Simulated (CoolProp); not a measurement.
The fluid at 306.89 K and 0.0811 MPa is compressed adiabatically to 0.511 MPa with isentropic efficiency 0.7. The same conditions are run with several fluids, on thermodynamics alone (safety and materials aside).

Model: reference Helmholtz-energy equation of state of each fluid (diethyl ether: Thol 2014; isobutene: Lemmon 2005; carbonyl sulfide: Lemmon 2006; methane: Setzmann 1991), in CoolProp.

```tsv
fluid	work (kJ/kg)	final temperature (K)	final density (kg/m³)
diethyl ether	88.8	366.0	14.3
isobutene	125	382.3	9.62
carbonyl sulfide	132	483.7	7.73
methane	514	507.6	1.94
```
